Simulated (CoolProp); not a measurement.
A single-stage vapour-compression cycle with R1234ze(E): evaporating at 256.15 K (dew point), condensing at 296.15 K (bubble point), superheat 5 K, subcooling 8 K, compressor efficiency 0.8, no pressure losses. Each further row changes one setting.

The numbers come from the reference Helmholtz-energy equation of state, Thol 2016 in CoolProp.

| case | cooling COP | pressure ratio | discharge temperature (K) | refrigerating effect (kJ/kg) | volumetric capacity (kJ/m³) |
|---|---|---|---|---|---|
| as stated | [?] | 4.25 | 307.9 | 156 | 946 |
| evaporating temperature 261.15 K | 5.44 | [?] | 306.6 | 160 | [?] |
| condensing temperature 291.15 K | 5.35 | [?] | [?] | 163 | 986 |
| subcooling 13 K | [?] | 4.25 | 307.9 | 163 | 986 |
| superheat 15 K | 4.60 | 4.25 | [?] | 165 | [?] |
| compressor efficiency 0.7 | 3.99 | 4.25 | 312.9 | 156 | 946 |

**Question.** What belongs in the gaps?

**Answer.** 
- as stated, cooling COP: 4.56
- evaporating temperature 261.15 K, pressure ratio: 3.45
- evaporating temperature 261.15 K, volumetric capacity (kJ/m³): 1180
- condensing temperature 291.15 K, pressure ratio: 3.64
- condensing temperature 291.15 K, discharge temperature (K): 302.5
- subcooling 13 K, cooling COP: 4.76
- superheat 15 K, discharge temperature (K): 318.2
- superheat 15 K, volumetric capacity (kJ/m³): 955
